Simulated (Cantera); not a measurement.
Cantera run:

```python
import numpy as np
import cantera as ct

gas_names = [...]  # 105 gases of nasa_gas.yaml made of C, H, N, Si
cond_names = """
    C(gr) C6H6(L) C7H8(L) C8H18(L),n-octa Si(cr) Si(L) SiC(b) Si3N4(a)
""".split()


# ... load() reads the species with a 1 bar reference pressure and builds the phases ...
atoms = {
    'Si3N4': {'Si': 3, 'N': 4},
    'C': {'C': 1},
    'H2': {'H': 2},
}
top_T = {'C(gr)': 4500, 'SiC(b)': 3050, 'Si3N4(a)': 2400}  # K; cautious upper limits of use, not melting points


# ... equilibrate(T, P, feed) seeds the gas with the atoms and calls Mixture.equilibrate('TP', solver="vcs", rtol=1e-11, max_steps=5000) ...
results = []
P = 28000  # Pa
for T in [1523, 1573, 1623, 1673, 1723, 1773, 1823, 1873, 1923]:
    for m in [0.01, 0.014, 0.021, 0.029, 0.042, 0.06, 0.085, 0.12, 0.17, 0.24, 0.35, 0.5, 0.71]:
        feed = {'Si3N4': 1, 'C': m, 'H2': 0.14}  # mol
        mix = equilibrate(T, P, feed)
        results.append((T, P, feed, dict(zip(mix.species_names, mix.species_moles))))

for T, P, feed, n in results:
    print(f"{T:7g} {feed['C']:10.4g}  " + (" + ".join(c for c in cond_names if n.get(c, 0) > 1e-12) or "gas only"))
```

Output:

```
   1523       0.01  SiC(b) + Si3N4(a)
   1523      0.014  SiC(b) + Si3N4(a)
   1523      0.021  SiC(b) + Si3N4(a)
   1523      0.029  SiC(b) + Si3N4(a)
   1523      0.042  SiC(b) + Si3N4(a)
   1523       0.06  SiC(b) + Si3N4(a)
   1523      0.085  SiC(b) + Si3N4(a)
   1523       0.12  SiC(b) + Si3N4(a)
   1523       0.17  C(gr) + SiC(b) + Si3N4(a)
   1523       0.24  C(gr) + SiC(b) + Si3N4(a)
   1523       0.35  C(gr) + SiC(b) + Si3N4(a)
   1523        0.5  C(gr) + SiC(b) + Si3N4(a)
   1523       0.71  C(gr) + SiC(b) + Si3N4(a)
   1573       0.01  SiC(b) + Si3N4(a)
   1573      0.014  SiC(b) + Si3N4(a)
   1573      0.021  SiC(b) + Si3N4(a)
   1573      0.029  SiC(b) + Si3N4(a)
   1573      0.042  SiC(b) + Si3N4(a)
   1573       0.06  SiC(b) + Si3N4(a)
   1573      0.085  SiC(b) + Si3N4(a)
   1573       0.12  SiC(b) + Si3N4(a)
   1573       0.17  SiC(b) + Si3N4(a)
   1573       0.24  SiC(b) + Si3N4(a)
   1573       0.35  SiC(b) + Si3N4(a)
   1573        0.5  SiC(b) + Si3N4(a)
   1573       0.71  C(gr) + SiC(b) + Si3N4(a)
   1623       0.01  SiC(b) + Si3N4(a)
   1623      0.014  SiC(b) + Si3N4(a)
   1623      0.021  SiC(b) + Si3N4(a)
   1623      0.029  SiC(b) + Si3N4(a)
   1623      0.042  SiC(b) + Si3N4(a)
   1623       0.06  SiC(b) + Si3N4(a)
   1623      0.085  SiC(b) + Si3N4(a)
   1623       0.12  SiC(b) + Si3N4(a)
   1623       0.17  SiC(b) + Si3N4(a)
   1623       0.24  SiC(b) + Si3N4(a)
   1623       0.35  SiC(b) + Si3N4(a)
   1623        0.5  SiC(b) + Si3N4(a)
   1623       0.71  SiC(b) + Si3N4(a)
   1673       0.01  SiC(b) + Si3N4(a)
   1673      0.014  SiC(b) + Si3N4(a)
   1673      0.021  SiC(b) + Si3N4(a)
   1673      0.029  SiC(b) + Si3N4(a)
   1673      0.042  SiC(b) + Si3N4(a)
   1673       0.06  SiC(b) + Si3N4(a)
   1673      0.085  SiC(b) + Si3N4(a)
   1673       0.12  SiC(b) + Si3N4(a)
   1673       0.17  SiC(b) + Si3N4(a)
   1673       0.24  SiC(b) + Si3N4(a)
   1673       0.35  SiC(b) + Si3N4(a)
   1673        0.5  SiC(b) + Si3N4(a)
   1673       0.71  SiC(b) + Si3N4(a)
   1723       0.01  SiC(b) + Si3N4(a)
   1723      0.014  SiC(b) + Si3N4(a)
   1723      0.021  SiC(b) + Si3N4(a)
   1723      0.029  SiC(b) + Si3N4(a)
   1723      0.042  SiC(b) + Si3N4(a)
   1723       0.06  SiC(b) + Si3N4(a)
   1723      0.085  SiC(b) + Si3N4(a)
   1723       0.12  SiC(b) + Si3N4(a)
   1723       0.17  SiC(b) + Si3N4(a)
   1723       0.24  SiC(b) + Si3N4(a)
   1723       0.35  SiC(b) + Si3N4(a)
   1723        0.5  SiC(b) + Si3N4(a)
   1723       0.71  SiC(b) + Si3N4(a)
   1773       0.01  SiC(b) + Si3N4(a)
   1773      0.014  SiC(b) + Si3N4(a)
   1773      0.021  SiC(b) + Si3N4(a)
   1773      0.029  SiC(b) + Si3N4(a)
   1773      0.042  SiC(b) + Si3N4(a)
   1773       0.06  SiC(b) + Si3N4(a)
   1773      0.085  SiC(b) + Si3N4(a)
   1773       0.12  SiC(b) + Si3N4(a)
   1773       0.17  SiC(b) + Si3N4(a)
   1773       0.24  SiC(b) + Si3N4(a)
   1773       0.35  SiC(b) + Si3N4(a)
   1773        0.5  SiC(b) + Si3N4(a)
   1773       0.71  SiC(b) + Si3N4(a)
   1823       0.01  Si(L) + SiC(b) + Si3N4(a)
   1823      0.014  SiC(b) + Si3N4(a)
   1823      0.021  SiC(b) + Si3N4(a)
   1823      0.029  SiC(b) + Si3N4(a)
   1823      0.042  SiC(b) + Si3N4(a)
   1823       0.06  SiC(b) + Si3N4(a)
   1823      0.085  SiC(b) + Si3N4(a)
   1823       0.12  SiC(b) + Si3N4(a)
   1823       0.17  SiC(b) + Si3N4(a)
   1823       0.24  SiC(b) + Si3N4(a)
   1823       0.35  SiC(b) + Si3N4(a)
   1823        0.5  SiC(b) + Si3N4(a)
   1823       0.71  SiC(b) + Si3N4(a)
   1873       0.01  Si(L) + SiC(b) + Si3N4(a)
   1873      0.014  Si(L) + SiC(b) + Si3N4(a)
   1873      0.021  Si(L) + SiC(b) + Si3N4(a)
   1873      0.029  SiC(b) + Si3N4(a)
   1873      0.042  SiC(b) + Si3N4(a)
   1873       0.06  SiC(b) + Si3N4(a)
   1873      0.085  SiC(b) + Si3N4(a)
   1873       0.12  SiC(b) + Si3N4(a)
   1873       0.17  SiC(b) + Si3N4(a)
   1873       0.24  SiC(b) + Si3N4(a)
   1873       0.35  SiC(b) + Si3N4(a)
   1873        0.5  SiC(b) + Si3N4(a)
   1873       0.71  SiC(b) + Si3N4(a)
   1923       0.01  Si(L) + SiC(b) + Si3N4(a)
   1923      0.014  Si(L) + SiC(b) + Si3N4(a)
   1923      0.021  Si(L) + SiC(b) + Si3N4(a)
   1923      0.029  Si(L) + SiC(b) + Si3N4(a)
   1923      0.042  Si(L) + SiC(b) + Si3N4(a)
   1923       0.06  SiC(b) + Si3N4(a)
   1923      0.085  SiC(b) + Si3N4(a)
   1923       0.12  SiC(b) + Si3N4(a)
   1923       0.17  SiC(b) + Si3N4(a)
   1923       0.24  SiC(b) + Si3N4(a)
   1923       0.35  SiC(b) + Si3N4(a)
   1923        0.5  SiC(b) + Si3N4(a)
   1923       0.71  SiC(b) + Si3N4(a)
```

Cantera equilibrium calculation (NASA polynomials, part measured and part estimated; ideal gas, pure solids and liquids). Mutual solubility and eutectic melting of coexisting phases are not modelled.
